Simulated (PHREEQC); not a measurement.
**Buffer: an equilibrium model**

A solution holds 0.032 mol KHCO3, 0.086 mol K2HPO4 and 0.00054 mol NaCl per kg of water, at 25 °C. Closed to the air; pH follows from the charge balance.

The numbers come from PHREEQC with the ion-association model, wateq4f.dat.

Each row changes one thing in this solution. This is a speciation only: nothing precipitates in the calculation.

```json
[
 {"case": "as made", "pH": "8.55", "ionic strength (mol/kgw)": "0.276", "K+ (mol/kgw)": "0.197", "HCO3- (mol/kgw)": "0.0305", "CO3-2 (mol/kgw)": "0.00133", "Na+ (mol/kgw)": "0.000512", "SI of Nahcolite (NaHCO3)": "-4.53", "SI of Halite (NaCl)": "-8.44"},
 {"case": "0.0027 mol/kgw TMAH added", "pH": "8.94", "ionic strength (mol/kgw)": "0.281", "K+ (mol/kgw)": "0.197", "HCO3- (mol/kgw)": "0.0289", "CO3-2 (mol/kgw)": "0.00309", "Na+ (mol/kgw)": "0.000507", "SI of Nahcolite (NaHCO3)": "-4.56", "SI of Halite (NaCl)": "-8.45"},
 {"case": "K2HPO4 left out", "pH": "8.20", "ionic strength (mol/kgw)": "0.0329", "K+ (mol/kgw)": "0.0320", "HCO3- (mol/kgw)": "0.0312", "CO3-2 (mol/kgw)": "0.000374", "Na+ (mol/kgw)": "0.000531", "SI of Nahcolite (NaHCO3)": "-4.37", "SI of Halite (NaCl)": "-8.27"},
 {"case": "temperature from 25 to 45 °C", "pH": "8.45", "ionic strength (mol/kgw)": "0.276", "K+ (mol/kgw)": "0.197", "HCO3- (mol/kgw)": "0.0304", "CO3-2 (mol/kgw)": "0.00146", "Na+ (mol/kgw)": "0.000507", "SI of Nahcolite (NaHCO3)": "-4.72", "SI of Halite (NaCl)": "(withheld)"},
 {"case": "temperature from 25 to 90 °C", "pH": "8.32", "ionic strength (mol/kgw)": "0.278", "K+ (mol/kgw)": "0.198", "HCO3- (mol/kgw)": "0.0304", "CO3-2 (mol/kgw)": "0.00137", "Na+ (mol/kgw)": "(withheld)", "SI of Nahcolite (NaHCO3)": "-5.09", "SI of Halite (NaCl)": "-8.63"},
 {"case": "K2HPO4 replaced by K2CO3 at the same molality", "pH": "10.33", "ionic strength (mol/kgw)": "0.290", "K+ (mol/kgw)": "0.204", "HCO3- (mol/kgw)": "0.0323", "CO3-2 (mol/kgw)": "0.0855", "Na+ (mol/kgw)": "0.000373", "SI of Nahcolite (NaHCO3)": "-4.65", "SI of Halite (NaCl)": "-8.58"},
 {"case": "KHCO3 from 0.032 to 0.064 mol/kgw", "pH": "8.41", "ionic strength (mol/kgw)": "0.307", "K+ (mol/kgw)": "0.228", "HCO3- (mol/kgw)": "0.0616", "CO3-2 (mol/kgw)": "0.00199", "Na+ (mol/kgw)": "0.000507", "SI of Nahcolite (NaHCO3)": "-4.24", "SI of Halite (NaCl)": "-8.45"},
 {"case": "0.0017 mol/kgw (NH4)2SO4 added", "pH": "8.49", "ionic strength (mol/kgw)": "0.279", "K+ (mol/kgw)": "0.196", "HCO3- (mol/kgw)": "0.0307", "CO3-2 (mol/kgw)": "0.00116", "Na+ (mol/kgw)": "0.000511", "SI of Nahcolite (NaHCO3)": "-4.53", "SI of Halite (NaCl)": "-8.44"}
]
```

Complete the blanks.


- temperature from 25 to 45 °C, SI of Halite (NaCl): -8.50
- temperature from 25 to 90 °C, Na+ (mol/kgw): 0.000478

Complexes and solids missing from the database can't appear. H3PO4, which wateq4f.dat lacks, is added to it with the constant of phreeqc.dat. At this temperature some constants are extrapolated from 25 °C, and those without enthalpy data are left unchanged.
